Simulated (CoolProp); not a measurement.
The fluid at 293.15 K and 2.41 MPa flows at 21 m/s in a round tube of 1 mm bore and 0.25 µm roughness, fully developed (64/Re and Nu = 3.66 if laminar; Colebrook and Gnielinski if turbulent). The same conditions are run with several fluids, on thermodynamics alone (safety and materials aside).

Values from CoolProp's reference Helmholtz-energy equation of state of each fluid (CHF3 (R23): Penoncello 2003; oxygen: Schmidt 1985; C2F6 (R116): Lemmon 2006; dry air: Lemmon 2000; methane: Setzmann 1991). Blends and air are pseudo-pure fits.

| fluid | Reynolds number | Darcy friction factor | pressure drop (Pa/m) | heat-transfer coefficient (W/(m² K)) | mass flow (kg/h) |
|---|---|---|---|---|---|
| CHF3 (R23) | 122000 | 0.0187 | 369000 | 4820 | 5.33 |
| oxygen | 32500 | 0.0237 | 168000 | 2130 | 1.91 |
| C2F6 (R116) | 275000 | 0.0168 | 789000 | 11000 | 12.7 |
| dry air | 32600 | 0.0237 | 151000 | 2100 | 1.71 |
| methane | 30600 | 0.0241 | 88000 | 2710 | 0.985 |

Transport values come from each fluid's own correlations; those of C2F6 (R116) are estimates that may be off by 10 % or more.
